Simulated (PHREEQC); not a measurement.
PHREEQC input (ion-association model, wateq4f.dat):

```
SOLUTION 1
  temp 20
  units mg/L
  pH 3.09
  pe 9
  Na 164
  K 63.7
  Ca 53.9
  Mg 31.9
  Cl 22.4
  S(6) 869 as SO4
  Mn(2) 1.36
  N(5) 1.75 as NO3
  Fe(3) 69.1
  Cu(2) 1.12
  F 0.0273
END
```

Output (species under 1e-08 mol/kgw left out):

```
Initial solution 1.

-----------------------------Solution composition------------------------------

	Elements           Molality       Moles

	Ca                1.347e-03   1.347e-03
	Cl                6.326e-04   6.326e-04
	Cu(2)             1.765e-05   1.765e-05
	F                 1.439e-06   1.439e-06
	Fe(3)             1.239e-03   1.239e-03
	K                 1.631e-03   1.631e-03
	Mg                1.314e-03   1.314e-03
	Mn(2)             2.479e-05   2.479e-05
	N(5)              2.826e-05   2.826e-05
	Na                7.143e-03   7.143e-03
	S(6)              9.058e-03   9.058e-03

----------------------------Description of solution----------------------------

                                       pH  =   3.090
                                       pe  =   9.000
                        Activity of water  =   1.000
                 Ionic strength (mol/kgw)  =   2.388e-02
                       Mass of water (kg)  =   1.000e+00
                 Total alkalinity (eq/kg)  =  -3.411e-03
                       Temperature (°C)  =  20.00
                  Electrical balance (eq)  =   5.159e-05
 Percent error, 100*(Cat-|An|)/(Cat+|An|)  =   0.17
                               Iterations  =  10
                                  Total H  = 1.110140e+02
                                  Total O  = 5.554284e+01

----------------------------Distribution of species----------------------------

                                               Log       Log       Log    mole V
   Species          Molality    Activity  Molality  Activity     Gamma  cm³/mol

   H+              9.198e-04   8.128e-04    -3.036    -3.090    -0.054      0.00
   H2O             5.551e+01   9.996e-01     1.744    -0.000     0.000     18.05
Ca            1.347e-03
   Ca+2            9.539e-04   5.420e-04    -3.020    -3.266    -0.246     (0)
   CaSO4           3.906e-04   3.927e-04    -3.408    -3.406     0.002     (0)
   CaHSO4+         2.043e-06   1.762e-06    -5.690    -5.754    -0.064     (0)
Cl            6.326e-04
   Cl-             6.321e-04   5.429e-04    -3.199    -3.265    -0.066     (0)
   FeCl+2          4.864e-07   2.738e-07    -6.313    -6.562    -0.249     (0)
   MnCl+           2.692e-08   2.332e-08    -7.570    -7.632    -0.062     (0)
Cu(2)         1.765e-05
   Cu+2            1.234e-05   7.102e-06    -4.909    -5.149    -0.240     (0)
   CuSO4           5.302e-06   5.332e-06    -5.276    -5.273     0.002     (0)
F             1.439e-06
   FeF+2           1.375e-06   7.739e-07    -5.862    -6.111    -0.249     (0)
   F-              3.134e-08   2.690e-08    -7.504    -7.570    -0.066     (0)
   HF              2.983e-08   2.999e-08    -7.525    -7.523     0.002     (0)
Fe(3)         1.239e-03
   FeSO4+          8.452e-04   7.322e-04    -3.073    -3.135    -0.062     (0)
   FeOH+2          2.051e-04   1.155e-04    -3.688    -3.937    -0.249     (0)
   Fe(SO4)2-       6.931e-05   5.980e-05    -4.159    -4.223    -0.064     (0)
   Fe+3            5.970e-05   1.962e-05    -4.224    -4.707    -0.483     (0)
   Fe(OH)2+        4.467e-05   3.878e-05    -4.350    -4.411    -0.061     (0)
   Fe2(OH)2+4      4.695e-06   4.430e-07    -5.328    -6.354    -1.025     (0)
   FeHSO4+2        2.892e-06   1.603e-06    -5.539    -5.795    -0.256     (0)
   FeF+2           1.375e-06   7.739e-07    -5.862    -6.111    -0.249     (0)
   FeCl+2          4.864e-07   2.738e-07    -6.313    -6.562    -0.249     (0)
   Fe3(OH)4+5      2.295e-07   5.739e-09    -6.639    -8.241    -1.602     (0)
K             1.631e-03
   K+              1.593e-03   1.368e-03    -2.798    -2.864    -0.066     (0)
   KSO4-           3.858e-05   3.350e-05    -4.414    -4.475    -0.061     (0)
Mg            1.314e-03
   Mg+2            9.070e-04   5.222e-04    -3.042    -3.282    -0.240     (0)
   MgSO4           4.067e-04   4.090e-04    -3.391    -3.388     0.002     (0)
Mn(2)         2.479e-05
   Mn+2            1.831e-05   1.054e-05    -4.737    -4.977    -0.240     (0)
   MnSO4           6.445e-06   6.481e-06    -5.191    -5.188     0.002     (0)
   MnCl+           2.692e-08   2.332e-08    -7.570    -7.632    -0.062     (0)
N(5)          2.826e-05
   NO3-            2.826e-05   2.417e-05    -4.549    -4.617    -0.068     (0)
Na            7.143e-03
   Na+             7.014e-03   6.064e-03    -2.154    -2.217    -0.063     (0)
   NaSO4-          1.291e-04   1.121e-04    -3.889    -3.951    -0.061     (0)
S(6)          9.058e-03
   SO4-2           6.779e-03   3.808e-03    -2.169    -2.419    -0.250     (0)
   FeSO4+          8.452e-04   7.322e-04    -3.073    -3.135    -0.062     (0)
   MgSO4           4.067e-04   4.090e-04    -3.391    -3.388     0.002     (0)
   CaSO4           3.906e-04   3.927e-04    -3.408    -3.406     0.002     (0)
   HSO4-           3.132e-04   2.705e-04    -3.504    -3.568    -0.064     (0)
   NaSO4-          1.291e-04   1.121e-04    -3.889    -3.951    -0.061     (0)
   Fe(SO4)2-       6.931e-05   5.980e-05    -4.159    -4.223    -0.064     (0)
   KSO4-           3.858e-05   3.350e-05    -4.414    -4.475    -0.061     (0)
   MnSO4           6.445e-06   6.481e-06    -5.191    -5.188     0.002     (0)
   CuSO4           5.302e-06   5.332e-06    -5.276    -5.273     0.002     (0)
   FeHSO4+2        2.892e-06   1.603e-06    -5.539    -5.795    -0.256     (0)
   CaHSO4+         2.043e-06   1.762e-06    -5.690    -5.754    -0.064     (0)

------------------------------Saturation indices-------------------------------

  Phase               SI** log IAP   log K(293 K,   1 atm)

  Antlerite       -13.80     -5.51    8.29  Cu3(OH)4SO4
  Atacamite       -11.87     -4.29    7.57  Cu2(OH)3Cl
  Birnessite      -18.22     25.38   43.60  MnO2
  Brochantite     -19.81     -4.47   15.34  Cu4(OH)6SO4
  Brucite         -14.28      2.90   17.18  Mg(OH)2
  Chalcanthite     -4.91     -7.57   -2.66  CuSO4:5H2O
  Cu(OH)2          -7.80      1.03    8.83  Cu(OH)2
  Cu2(OH)3NO3     -15.10     -5.64    9.46  Cu2(OH)3NO3
  CuF2            -19.84    -20.29   -0.45  CuF2
  CuF2:2H2O       -15.79    -20.29   -4.50  CuF2:2H2O
  CuOCuSO4        -18.51     -6.54   11.97  CuO:CuSO4
  CuSO4           -10.80     -7.57    3.24  CuSO4
  Epsomite         -3.53     -5.70   -2.18  MgSO4:7H2O
  Fe(OH)2.7Cl.3     5.70      2.66   -3.04  Fe(OH)2.7Cl0.3
  Fe(OH)3(a)       -0.33      4.56    4.89  Fe(OH)3
  Fluorite         -7.75    -18.41  -10.66  CaF2
  Goethite          5.38      4.56   -0.82  FeOOH
  Gypsum           -1.10     -5.69   -4.58  CaSO4:2H2O
  H2(g)           -24.18    -27.31   -3.13  H2
  H2O(g)           -1.64     -0.00    1.64  H2O
  Halite           -7.05     -5.48    1.57  NaCl
  Hausmannite     -34.50     27.79   62.29  Mn3O4
  Hematite         12.75      9.13   -3.62  Fe2O3
  Jarosite(ss)      6.52     -3.31   -9.83  (K0.77Na0.03H0.2)Fe3(SO4)2(OH)6
  Jarosite-K        5.53     -3.29   -8.82  KFe3(SO4)2(OH)6
  Jarosite-Na       2.19     -2.64   -4.83  NaFe3(SO4)2(OH)6
  JarositeH         1.19     -3.51   -4.70  (H3O)Fe3(SO4)2(OH)6
  Langite         -21.76     -4.47   17.29  Cu4(OH)6SO4:H2O
  Maghemite         2.74      9.13    6.39  Fe2O3
  Manganite       -12.05     13.29   25.34  MnOOH
  Melanothallite  -15.56    -11.68    3.88  CuCl2
  Mirabilite       -5.50     -6.86   -1.35  Na2SO4:10H2O
  MnCl2:4H2O      -14.00    -11.51    2.49  MnCl2:4H2O
  MnSO4           -10.26     -7.40    2.86  MnSO4
  Nsutite         -17.18     25.38   42.56  MnO2
  O2(g)           -36.55    -39.41   -2.85  O2
  Portlandite     -20.27      2.91   23.19  Ca(OH)2
  Pyrochroite     -14.00      1.20   15.20  Mn(OH)2
  Pyrolusite      -16.81     25.38   42.19  MnO2
  Tenorite         -6.78      1.03    7.81  CuO
  Thenardite       -6.68     -6.85   -0.17  Na2SO4

**For a gas, SI = log10(fugacity). Fugacity = pressure * phi / 1 atm.
  For ideal gases, phi = 1.
```

This is a speciation only: nothing precipitates in the calculation. Saturation is exceeded, for instance for Jarosite-K, Jarosite-Na; the values hold only as long as no solid forms. Fluoro complexes past AlF4- and FeF3 are missing from the database. Rows of some solids may be left out of the saturation table.
